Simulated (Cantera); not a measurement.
A perfectly stirred reactor is fed with C₂H₆ : O₂ : N₂ = 0.011 : 0.04 : 1 (molar parts), at 2.86 atm; it is held at 1250 K, and followed from long to short residence time.

Detailed kinetics in Cantera: GRI-Mech 3.0 (53 species, 325 reactions). The temperature is held fixed by assumption; the heat of reaction is taken as removed at once.

x: mole fraction; the columns are a selection and need not sum to one.

| τ (s) | x C₂H₆ | x O₂ | x OH | x C₂H₂ | x HCN |
|---|---|---|---|---|---|
| 6.6 | 4.59e-7 | 0.00146 | 1.26e-5 | 2.57e-6 | 6.82e-9 |
| 2.2 | 9.64e-7 | 0.00150 | 1.74e-5 | 3.43e-6 | 1.20e-8 |
| 0.73 | 2.07e-6 | 0.00159 | 2.31e-5 | 4.45e-6 | 2.31e-8 |
| 0.24 | 4.90e-6 | 0.00181 | 2.72e-5 | 5.85e-6 | 5.60e-8 |
| 0.081 | ___ | ___ | ___ | ___ | ___ |
| 0.027 | ___ | ___ | ___ | ___ | ___ |
| 0.0090 | 0.000204 | 0.0102 | 1.11e-5 | 2.76e-5 | 2.79e-8 |
| 0.0030 | 0.000641 | 0.0172 | 1.02e-5 | 6.63e-5 | 8.69e-9 |

Task: Complete the blanks.

Result: 
- 0.081, x C₂H₆: 1.47e-5
- 0.081, x O₂: 0.00253
- 0.081, x OH: 2.31e-5
- 0.081, x C₂H₂: 8.30e-6
- 0.081, x HCN: 1.04e-7
- 0.027, x C₂H₆: 5.64e-5
- 0.027, x O₂: 0.00505
- 0.027, x OH: 1.48e-5
- 0.027, x C₂H₂: 1.30e-5
- 0.027, x HCN: 6.96e-8
